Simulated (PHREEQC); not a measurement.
PHREEQC input (ion-association model, wateq4f.dat):

```
SOLUTION 1
  temp 14
  units mg/L
  pH 3.08
  pe 9.3
  Na 0.92
  K 48.3
  Ca 184
  Mg 32.5
  Cl 153
  S(6) 553 as SO4
  Mn(2) 0.47
  Fe(3) 12.2
  Al 4.66
END
```

Output (species under 1e-12 mol/kgw left out):

```
Initial solution 1.

-----------------------------Solution composition------------------------------

	Elements           Molality       Moles

	Al                1.729e-04   1.729e-04
	Ca                4.595e-03   4.595e-03
	Cl                4.320e-03   4.320e-03
	Fe(3)             2.187e-04   2.187e-04
	K                 1.236e-03   1.236e-03
	Mg                1.338e-03   1.338e-03
	Mn(2)             8.564e-06   8.564e-06
	Na                4.006e-05   4.006e-05
	S(6)              5.762e-03   5.762e-03

----------------------------Description of solution----------------------------

                                       pH  =   3.080
                                       pe  =   9.300
                        Activity of water  =   1.000
                 Ionic strength (mol/kgw)  =   2.161e-02
                       Mass of water (kg)  =   1.000e+00
                 Total alkalinity (eq/kg)  =  -1.497e-03
                       Temperature (°C)  =  14.00
                  Electrical balance (eq)  =  -4.498e-04
 Percent error, 100*(Cat-|An|)/(Cat+|An|)  =  -1.80
                               Iterations  =   7
                                  Total H  = 1.110136e+02
                                  Total O  = 5.552932e+01

----------------------------Distribution of species----------------------------

                                               Log       Log       Log    mole V
   Species          Molality    Activity  Molality  Activity     Gamma  cm³/mol

   H+              9.363e-04   8.318e-04    -3.029    -3.080    -0.051      0.00
   OH-             5.756e-12   4.978e-12   -11.240   -11.303    -0.063     (0)
   H2O             5.551e+01   9.997e-01     1.744    -0.000     0.000     18.03
Al            1.729e-04
   AlSO4+          1.182e-04   1.028e-04    -3.928    -3.988    -0.061     (0)
   Al+3            4.616e-05   1.591e-05    -4.336    -4.798    -0.463     (0)
   Al(SO4)2-       8.395e-06   7.303e-06    -5.076    -5.137    -0.061     (0)
   AlOH+2          1.564e-07   9.127e-08    -6.806    -7.040    -0.234     (0)
   AlHSO4+2        1.226e-08   6.993e-09    -7.912    -8.155    -0.244     (0)
   Al(OH)2+        3.525e-10   3.081e-10    -9.453    -9.511    -0.058     (0)
Ca            4.595e-03
   Ca+2            3.682e-03   2.149e-03    -2.434    -2.668    -0.234     (0)
   CaSO4           9.085e-04   9.130e-04    -3.042    -3.040     0.002     (0)
   CaHSO4+         4.531e-06   3.938e-06    -5.344    -5.405    -0.061     (0)
Cl            4.320e-03
   Cl-             4.319e-03   3.738e-03    -2.365    -2.427    -0.063     (0)
   FeCl+2          8.366e-07   4.842e-07    -6.077    -6.315    -0.238     (0)
   MnCl+           7.302e-08   6.369e-08    -7.137    -7.196    -0.059     (0)
   FeCl2+          1.336e-08   1.161e-08    -7.874    -7.935    -0.061     (0)
   MnCl2           1.034e-10   1.039e-10    -9.985    -9.983     0.002     (0)
   FeCl3           4.319e-12   4.341e-12   -11.365   -11.362     0.002     (0)
Fe(3)         2.187e-04
   FeSO4+          1.425e-04   1.243e-04    -3.846    -3.906    -0.059     (0)
   FeOH+2          4.216e-05   2.440e-05    -4.375    -4.613    -0.238     (0)
   Fe+3            1.788e-05   6.160e-06    -4.748    -5.210    -0.463     (0)
   Fe(OH)2+        7.205e-06   6.298e-06    -5.142    -5.201    -0.058     (0)
   Fe(SO4)2-       7.089e-06   6.161e-06    -5.149    -5.210    -0.061     (0)
   FeCl+2          8.366e-07   4.842e-07    -6.077    -6.315    -0.238     (0)
   FeHSO4+2        4.971e-07   2.836e-07    -6.304    -6.547    -0.244     (0)
   Fe2(OH)2+4      2.427e-07   2.570e-08    -6.615    -7.590    -0.975     (0)
   FeCl2+          1.336e-08   1.161e-08    -7.874    -7.935    -0.061     (0)
   Fe3(OH)4+5      3.240e-09   9.699e-11    -8.489   -10.013    -1.524     (0)
   Fe(OH)3         5.898e-10   5.927e-10    -9.229    -9.227     0.002     (0)
   FeCl3           4.319e-12   4.341e-12   -11.365   -11.362     0.002     (0)
K             1.236e-03
   K+              1.220e-03   1.056e-03    -2.914    -2.976    -0.063     (0)
   KSO4-           1.648e-05   1.440e-05    -4.783    -4.842    -0.058     (0)
Mg            1.338e-03
   Mg+2            1.076e-03   6.357e-04    -2.968    -3.197    -0.229     (0)
   MgSO4           2.618e-04   2.631e-04    -3.582    -3.580     0.002     (0)
   MgOH+           1.126e-12   9.891e-13   -11.949   -12.005    -0.056     (0)
Mn(2)         8.564e-06
   Mn+2            7.080e-06   4.182e-06    -5.150    -5.379    -0.229     (0)
   MnSO4           1.410e-06   1.417e-06    -5.851    -5.849     0.002     (0)
   MnCl+           7.302e-08   6.369e-08    -7.137    -7.196    -0.059     (0)
   MnCl2           1.034e-10   1.039e-10    -9.985    -9.983     0.002     (0)
Na            4.006e-05
   Na+             3.962e-05   3.450e-05    -4.402    -4.462    -0.060     (0)
   NaSO4-          4.359e-07   3.810e-07    -6.361    -6.419    -0.058     (0)
S(6)          5.762e-03
   SO4-2           4.102e-03   2.369e-03    -2.387    -2.625    -0.238     (0)
   CaSO4           9.085e-04   9.130e-04    -3.042    -3.040     0.002     (0)
   MgSO4           2.618e-04   2.631e-04    -3.582    -3.580     0.002     (0)
   HSO4-           1.752e-04   1.524e-04    -3.756    -3.817    -0.061     (0)
   FeSO4+          1.425e-04   1.243e-04    -3.846    -3.906    -0.059     (0)
   AlSO4+          1.182e-04   1.028e-04    -3.928    -3.988    -0.061     (0)
   KSO4-           1.648e-05   1.440e-05    -4.783    -4.842    -0.058     (0)
   Al(SO4)2-       8.395e-06   7.303e-06    -5.076    -5.137    -0.061     (0)
   Fe(SO4)2-       7.089e-06   6.161e-06    -5.149    -5.210    -0.061     (0)
   CaHSO4+         4.531e-06   3.938e-06    -5.344    -5.405    -0.061     (0)
   MnSO4           1.410e-06   1.417e-06    -5.851    -5.849     0.002     (0)
   FeHSO4+2        4.971e-07   2.836e-07    -6.304    -6.547    -0.244     (0)
   NaSO4-          4.359e-07   3.810e-07    -6.361    -6.419    -0.058     (0)
   AlHSO4+2        1.226e-08   6.993e-09    -7.912    -8.155    -0.244     (0)

------------------------------Saturation indices-------------------------------

  Phase               SI** log IAP   log K(287 K,   1 atm)

  Al(OH)3(a)       -7.10      4.44   11.54  Al(OH)3
  AlumK            -7.65    -13.03   -5.37  KAl(SO4)2:12H2O
  Alunite          -4.15     -4.14    0.01  KAl3(SO4)2(OH)6
  Basaluminite    -13.72      8.98   22.70  Al4(OH)10SO4
  Birnessite      -18.06     25.54   43.60  MnO2
  Boehmite         -4.93      4.44    9.38  AlOOH
  Brucite         -14.64      2.96   17.60  Mg(OH)2
  Diaspore         -3.13      4.44    7.57  AlOOH
  Epsomite         -3.60     -5.82   -2.22  MgSO4:7H2O
  Fe(OH)2.7Cl.3     5.42      2.38   -3.04  Fe(OH)2.7Cl0.3
  Fe(OH)3(a)       -0.86      4.03    4.89  Fe(OH)3
  Gibbsite         -4.31      4.44    8.75  Al(OH)3
  Goethite          4.62      4.03   -0.59  FeOOH
  Gypsum           -0.71     -5.29   -4.59  CaSO4:2H2O
  H2(g)           -24.76    -27.86   -3.10  H2
  H2O(g)           -1.81     -0.00    1.81  H2O
  Halite           -8.45     -6.89    1.56  NaCl
  Hausmannite     -36.75     27.10   63.86  Mn3O4
  Hematite         11.20      8.06   -3.14  Fe2O3
  Jarosite(ss)      4.39     -5.44   -9.83  (K0.77Na0.03H0.2)Fe3(SO4)2(OH)6
  Jarosite-K        2.95     -5.38   -8.33  KFe3(SO4)2(OH)6
  Jarosite-Na      -2.60     -6.86   -4.26  NaFe3(SO4)2(OH)6
  JarositeH        -1.64     -5.48   -3.84  (H3O)Fe3(SO4)2(OH)6
  Jurbanite        -1.11     -4.34   -3.23  AlOHSO4
  Maghemite         1.67      8.06    6.39  Fe2O3
  Manganite       -12.18     13.16   25.34  MnOOH
  Mirabilite       -9.90    -11.55   -1.65  Na2SO4:10H2O
  MnCl2:4H2O      -12.46    -10.23    2.22  MnCl2:4H2O
  MnSO4           -11.11     -8.00    3.10  MnSO4
  Nsutite         -17.02     25.54   42.56  MnO2
  O2(g)           -37.54    -40.34   -2.80  O2
  Portlandite     -20.18      3.49   23.67  Ca(OH)2
  Pyrochroite     -14.42      0.78   15.20  Mn(OH)2
  Pyrolusite      -17.67     25.54   43.21  MnO2
  Thenardite      -11.39    -11.55   -0.16  Na2SO4

**For a gas, SI = log10(fugacity). Fugacity = pressure * phi / 1 atm.
  For ideal gases, phi = 1.
```

Precipitation was switched off in this run. Examples of supersaturated solids here: Jarosite-K, Hematite (slow to form). Others may be too. At this temperature some constants are extrapolated from 25 °C, and those without enthalpy data are left unchanged. Rows of some solids may be left out of the saturation table. Solids whose constants lack an enthalpy keep their 25 °C log K in the table.
